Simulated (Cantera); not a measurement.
What does this Cantera script print?

```python
import numpy as np
import cantera as ct

gas_names = """
    O2 CL2
""".split()
cond_names = """
    Li(L) LiCL(L) Li2O(s)
""".split()


def load(file, names, dense=False):
    # The tables refer to 1 bar. Condensed volumes are neglected.
    table = {s.name: s for s in ct.Species.list_from_file(file)}
    out = []
    for n in names:
        d = dict(table[n].input_data)
        d["thermo"] = dict(d["thermo"], **{"reference-pressure": 1e5})
        if dense:
            d["equation-of-state"] = {"model": "constant-volume", "density": "1e6 g/cm^3"}
        out.append(ct.Species.from_dict(d))
    return out


species = {s.name: s for s in load("nasa_gas.yaml", gas_names) + load("nasa_condensed.yaml", cond_names)}
T = 1225
g = {n: (s.thermo.h(T) - T * s.thermo.s(T)) / (ct.gas_constant * T * np.log(10)) for n, s in species.items()}
valid = cond_names  # the entries whose range holds T


def stable(la, lb):
    # potentials (over RT ln 10) of the two non-metals from log10 p(O2) and log10 p(CL2) in bar
    mu = {}
    mu["O"] = (g["O2"] + la) / 2
    mu["Cl"] = (g["CL2"] + lb) / 2
    cost = {}
    for n in valid:
        c = species[n].composition
        cost[n] = (g[n] - sum(c.get(e, 0) * m for e, m in mu.items())) / c["Li"]
    return min(cost, key=cost.get)


results = []
for lb in [0, -3.1, -6.2, -9.3, -12.4, -15.5, -18.6, -21.7, -24.8, -27.9, -31]:
    row = [stable(la, lb) for la in [-28, -26.7, -25.5, -24.2, -22.9, -21.6, -20.4, -19.1, -17.8, -16.5, -15.3, -14, -12.7, -11.5, -10.2, -8.9, -7.6, -6.4, -5.1, -3.8, -2.5, -1.3, 0]]
    results.append(row)
    print(f"{lb:6.1f}  " + " ".join(f"{valid.index(n):x}" for n in row))
print("key: " + ", ".join(f"{i:x} {n}" for i, n in enumerate(valid)))
```

Output:

```
   0.0  1 1 1 1 1 1 1 1 1 1 1 1 1 1 1 1 1 1 1 1 1 1 1
  -3.1  1 1 1 1 1 1 1 1 1 1 1 1 1 1 1 1 1 1 1 1 1 1 1
  -6.2  1 1 1 1 1 1 1 1 1 1 1 1 1 1 1 1 1 1 1 1 1 1 1
  -9.3  1 1 1 1 1 1 1 1 1 1 1 1 1 1 1 1 1 1 1 1 1 2 2
 -12.4  1 1 1 1 1 1 1 1 1 1 1 1 1 1 1 1 2 2 2 2 2 2 2
 -15.5  1 1 1 1 1 1 1 1 1 1 1 1 2 2 2 2 2 2 2 2 2 2 2
 -18.6  1 1 1 1 1 1 1 2 2 2 2 2 2 2 2 2 2 2 2 2 2 2 2
 -21.7  1 1 2 2 2 2 2 2 2 2 2 2 2 2 2 2 2 2 2 2 2 2 2
 -24.8  2 2 2 2 2 2 2 2 2 2 2 2 2 2 2 2 2 2 2 2 2 2 2
 -27.9  2 2 2 2 2 2 2 2 2 2 2 2 2 2 2 2 2 2 2 2 2 2 2
 -31.0  2 2 2 2 2 2 2 2 2 2 2 2 2 2 2 2 2 2 2 2 2 2 2
key: 0 Li(L), 1 LiCL(L), 2 Li2O(s)
```

Source: NASA polynomial tables (part measured, part estimated), evaluated in Cantera. Not in the tables: the peroxide.
